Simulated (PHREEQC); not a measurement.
Predominance of Mn at 25 °C: total Mn 4e-05 mol/kgw, in an inert sodium salt; pH is set by adding NaOH or an inert acid, and the ionic strength runs from 0.0013 to 0.43 mol/kgw over the map. No CO2 enters from the air. The second axis is log10 of total C(4) in mol/kgw; Mn is present as Mn(2), closed to oxygen. The run lets Rhodochrosite, Pyrochroite precipitate or redissolve, and no other solid.  Each point names the form that holds most of the Mn.

Computed with PHREEQC (ion-association model, wateq4f.dat).

```
log total C(4) | pH from 1 to 9 in steps of 0.5
    -1 | aaaaaaaaaacbbbbbb
 -1.33 | aaaaaaaaaaabbbbbb
 -1.67 | aaaaaaaaaaabbbbbb
    -2 | aaaaaaaaaaaabbbbb
 -2.33 | aaaaaaaaaaaabbbbb
 -2.67 | aaaaaaaaaaaabbbbb
    -3 | aaaaaaaaaaaaabbbb
 -3.33 | aaaaaaaaaaaaabbbb
 -3.67 | aaaaaaaaaaaaaabbb
    -4 | aaaaaaaaaaaaaaabb
 -4.33 | aaaaaaaaaaaaaaaab
 -4.67 | aaaaaaaaaaaaaaaaa
    -5 | aaaaaaaaaaaaaaaaa
```

Key: a = Mn+2, b = Rhodochrosite (solid), c = MnHCO3+.

Phases and species missing from the database can't appear, and slow reactions may keep a real system off this map.
